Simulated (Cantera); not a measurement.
**Dilute partial oxidation**

An isothermal, constant-pressure homogeneous reactor starts with 1.36 % CH2O, 1.55 % O2, 97.1 % N2, equivalence ratio 0.88, at 1300 K and 300000 Pa.

Model: GRI-Mech 3.0 (53 species, 325 reactions), integrated in Cantera.

| t (s) | x CH2O | x O2 | x CH3 | x H2O2 | x CO2 | x CH4 |
|---|---|---|---|---|---|---|
| 8.00e-6 | 0.0136 | 0.0155 | <1e-12 | 2.12e-7 | 5.12e-12 | <1e-12 |
| 2.13e-5 | 0.0136 | 0.0155 | 1.00e-12 | 1.42e-6 | 1.67e-10 | <1e-12 |
| 5.65e-5 | 0.0135 | 0.0155 | 3.22e-11 | 1.21e-5 | 1.52e-8 | 2.68e-11 |
| 0.000150 | 0.0107 | 0.0145 | 2.07e-9 | 0.000235 | 1.02e-5 | 5.15e-9 |
| 0.000399 | 3.94e-9 | 0.00999 | 7.38e-10 | 5.46e-7 | 0.000958 | 1.89e-8 |
| 0.00106 | 9.35e-11 | 0.00439 | <1e-12 | 3.16e-7 | 0.00880 | <1e-12 |
| 0.00282 | 6.83e-12 | 0.00270 | <1e-12 | 1.58e-7 | 0.0121 | <1e-12 |
| 0.00748 | <1e-12 | 0.00211 | <1e-12 | 5.16e-8 | 0.0133 | <1e-12 |
| 0.0199 | <1e-12 | 0.00197 | <1e-12 | 1.22e-8 | 0.0135 | <1e-12 |
| 0.0528 | <1e-12 | 0.00194 | <1e-12 | 2.55e-9 | 0.0136 | <1e-12 |
| 0.140 | <1e-12 | 0.00194 | <1e-12 | 5.66e-10 | 0.0136 | <1e-12 |
| 0.373 | <1e-12 | 0.00194 | <1e-12 | 1.71e-10 | 0.0136 | <1e-12 |
| 0.991 | <1e-12 | 0.00194 | <1e-12 | 7.37e-11 | 0.0136 | <1e-12 |
| 2.63 | <1e-12 | 0.00194 | <1e-12 | 5.71e-11 | 0.0136 | <1e-12 |
| 7.00 | <1e-12 | 0.00194 | <1e-12 | 5.69e-11 | 0.0136 | <1e-12 |
x: mole fraction; the columns are a selection and need not sum to one.

Equilibrium at this temperature and pressure: CH2O <1e-12, O2 0.00192, CH3 <1e-12, H2O2 5.66e-11, CO2 0.0136, CH4 <1e-12 (gas phase only).
